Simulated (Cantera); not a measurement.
A closed system holds: 1 mol SiC, 0.058 mol CO₂, 620 mol N₂, equilibrated at 1298 K and 133 Pa.

Equilibrium computed with Cantera from the NASA thermochemical tables; the gas is ideal and each condensed phase is pure. Candidate condensed phases: C, Si, SiC, SiO₂, Si₂N₂O, Si₃N₄; 34 gas species. N₂ is the only nitrogen source here; it is nearly inert below about 1500 K, so the nitride shown seldom forms there in practice. Mutual solubility and eutectic melting of coexisting phases are not modelled. The numbers say what is thermodynamically allowed, not how fast it happens.

Problem. What is the equilibrium state?

Solution. 
- x(N₂): 1.000
- x(CO): 0.000156
- n(SiC(s)): 0.961 mol
- n(Si₂N₂O(s)): 0.0193 mol
- gas amount: 620.1 mol
- log10 activity of C(graphite) (absent): -0.12
- log10 activity of Si(s) (absent): -2.41
